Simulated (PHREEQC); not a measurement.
Synthetic water in mmol/kgw, 25 °C, pH 7.51, pe 8.7: Na 224; K 7.26; Ca 4.72; Mg 8.23; Cl 139; S(6) 58.6; Alkalinity (meq/kgw) 0.311; Li 0.131; Sr 1.26.

Cl is adjusted to close the charge balance.
Valence states are taken as typed.

Model: ion-association model, phreeqc.dat, run in PHREEQC.

Question: The ionic strength comes out as 0.287 mol/kgw. What activity coefficients do Ca+2, NaCO3-, Sr+2, Li+, NaSO4- get?

Answer: Ca+2 0.29, NaCO3- 0.73, Sr+2 0.29, Li+ 0.74, NaSO4- 0.72.

No solid was allowed to form. Saturation is exceeded, for instance for Celestite; the values hold only as long as no solid forms.
